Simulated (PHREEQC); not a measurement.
Part of a PHREEQC output (ion-association model, phreeqc.dat) (species under 1e-09 mol/kgw left out):

```
Initial solution 1.

-----------------------------Solution composition------------------------------

	Elements           Molality       Moles

	C(4)              1.800e-01   1.800e-01
	K                 3.600e-01   3.600e-01
	Na                1.300e-03   1.300e-03
	Si                5.600e-06   5.600e-06

----------------------------Description of solution----------------------------

                                       pH  =  11.504      Charge balance
                                       pe  =   4.000
    Specific Conductance (µS/cm,  25°C)  = 31982
                        Density (g/cm³)  =   1.01880
                               Volume (L)  =   1.00609
                        Activity of water  =   0.991
                 Ionic strength (mol/kgw)  =   5.364e-01
                       Mass of water (kg)  =   1.000e+00
                 Total alkalinity (eq/kg)  =   3.613e-01
                       Total CO2 (mol/kg)  =   1.800e-01
                       Temperature (°C)  =  25.00
                  Electrical balance (eq)  =  -2.134e-12
 Percent error, 100*(Cat-|An|)/(Cat+|An|)  =  -0.00
                               Iterations  =  10
                                  Total H  = 1.110214e+02
                                  Total O  = 5.605135e+01

----------------------------Distribution of species----------------------------

                                               Log       Log       Log    mole V
   Species          Molality    Activity  Molality  Activity     Gamma  cm³/mol

   OH-             5.111e-03   3.204e-03    -2.292    -2.494    -0.203     -2.86
   H2O             5.551e+01   9.907e-01     1.744    -0.004     0.000     18.07
C(4)          1.800e-01
   CO3-2           1.756e-01   3.933e-02    -0.755    -1.405    -0.650     -2.37
   HCO3-           3.816e-03   2.625e-03    -2.418    -2.581    -0.162     26.58
   NaCO3-          5.413e-04   3.980e-04    -3.267    -3.400    -0.134      2.15
   NaHCO3          7.090e-07   8.022e-07    -6.149    -6.096     0.054      1.80
   CO2             1.648e-08   1.864e-08    -7.783    -7.729     0.054     34.43
K             3.600e-01
   K+              3.600e-01   2.299e-01    -0.444    -0.638    -0.195      9.58
Na            1.300e-03
   Na+             7.580e-04   5.434e-04    -3.120    -3.265    -0.145     -0.60
   NaCO3-          5.413e-04   3.980e-04    -3.267    -3.400    -0.134      2.15
   NaHCO3          7.090e-07   8.022e-07    -6.149    -6.096     0.054      1.80
Si            5.600e-06
   H3SiO4-         5.211e-06   3.362e-06    -5.283    -5.473    -0.190     28.63
   H2SiO4-2        3.263e-07   7.306e-08    -6.486    -7.136    -0.650     (0)
   H4SiO4          6.306e-08   7.135e-08    -7.200    -7.147     0.054     52.08

------------------------------Saturation indices-------------------------------

  Phase               SI** log IAP   log K(298 K,   1 atm)

  Chalcedony       -3.59     -7.14   -3.55  SiO2
  CO2(g)           -6.26     -7.73   -1.47  CO2
  H2(g)           -31.06    -34.16   -3.10  H2
  H2O(g)           -1.51     -0.00    1.50  H2O
  O2(g)           -21.18    -24.07   -2.89  O2
  Quartz           -3.16     -7.14   -3.98  SiO2
  SiO2(a)          -4.43     -7.14   -2.71  SiO2

**For a gas, SI = log10(fugacity). Fugacity = pressure * phi / 1 atm.
  For ideal gases, phi = 1.
```

**Question.** What share of the C does its main species hold, and what mean charge does dissolved C carry?

**Answer.** CO3-2 holds 98 % of the C; over all its species the charge per C is -1.98.

Precipitation was switched off in this run. Rows of some solids may be left out of the saturation table. The pe isn't typed and stays at its default of 4, so the indices of metals, sulfur and redox gases mean little.
